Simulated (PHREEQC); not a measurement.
PHREEQC input (ion-association model, wateq4f.dat):

```
SOLUTION 1
  temp 25
  units mmol/kgw
  pH 7 charge
  Cl 22.1
  Fe(3) 5.1
END
```

Output (species under 1e-10 mol/kgw left out):

```
Initial solution 1.

-----------------------------Solution composition------------------------------

	Elements           Molality       Moles

	Cl                2.210e-02   2.210e-02
	Fe(3)             5.100e-03   5.100e-03

----------------------------Description of solution----------------------------

                                       pH  =   2.131      Charge balance
                                       pe  =   4.000
                        Activity of water  =   0.999
                 Ionic strength (mol/kgw)  =   3.222e-02
                       Mass of water (kg)  =   1.000e+00
                 Total alkalinity (eq/kg)  =  -1.700e-02
                       Temperature (°C)  =  25.00
                  Electrical balance (eq)  =  -3.444e-13
 Percent error, 100*(Cat-|An|)/(Cat+|An|)  =  -0.00
                               Iterations  =  12
                                  Total H  = 1.110226e+02
                                  Total O  = 5.550791e+01

----------------------------Distribution of species----------------------------

                                               Log       Log       Log    mole V
   Species          Molality    Activity  Molality  Activity     Gamma  cm³/mol

   H+              8.498e-03   7.405e-03    -2.071    -2.131    -0.060      0.00
   H2O             5.551e+01   9.994e-01     1.744    -0.000     0.000     18.07
Cl            2.210e-02
   Cl-             2.124e-02   1.785e-02    -1.673    -1.748    -0.075     (0)
   FeCl+2          7.841e-04   4.088e-04    -3.106    -3.388    -0.283     (0)
   FeCl2+          3.854e-05   3.260e-05    -4.414    -4.487    -0.073     (0)
   FeCl3           5.778e-08   5.821e-08    -7.238    -7.235     0.003     (0)
Fe(3)         5.100e-03
   Fe+3            2.619e-03   7.583e-04    -2.582    -3.120    -0.538     (0)
   FeOH+2          1.267e-03   6.608e-04    -2.897    -3.180    -0.283     (0)
   FeCl+2          7.841e-04   4.088e-04    -3.106    -3.388    -0.283     (0)
   Fe2(OH)2+4      1.711e-04   1.175e-05    -3.767    -4.930    -1.163     (0)
   FeCl2+          3.854e-05   3.260e-05    -4.414    -4.487    -0.073     (0)
   Fe(OH)2+        3.465e-05   2.953e-05    -4.460    -4.530    -0.069     (0)
   Fe3(OH)4+5      4.761e-06   7.252e-08    -5.322    -7.140    -1.817     (0)
   FeCl3           5.778e-08   5.821e-08    -7.238    -7.235     0.003     (0)
   Fe(OH)3         5.097e-10   5.135e-10    -9.293    -9.289     0.003     (0)

------------------------------Saturation indices-------------------------------

  Phase               SI** log IAP   log K(298 K,   1 atm)

  Fe(OH)2.7Cl.3     5.15      2.11   -3.04  Fe(OH)2.7Cl0.3
  Fe(OH)3(a)       -1.62      3.27    4.89  Fe(OH)3
  Goethite          4.27      3.27   -1.00  FeOOH
  H2(g)           -12.26    -15.41   -3.15  H2
  H2O(g)           -1.51     -0.00    1.51  H2O
  Hematite         10.55      6.54   -4.01  Fe2O3
  Maghemite         0.16      6.54    6.39  Fe2O3
  O2(g)           -58.67    -61.56   -2.89  O2

**For a gas, SI = log10(fugacity). Fugacity = pressure * phi / 1 atm.
  For ideal gases, phi = 1.
```

This is a speciation only: nothing precipitates in the calculation. Saturation is exceeded, for instance for Hematite (slow to form), Goethite (slow to form); the values hold only as long as no solid forms. Rows of some solids may be left out of the saturation table. The pe isn't typed and stays at its default of 4, so the indices of metals, sulfur and redox gases mean little.
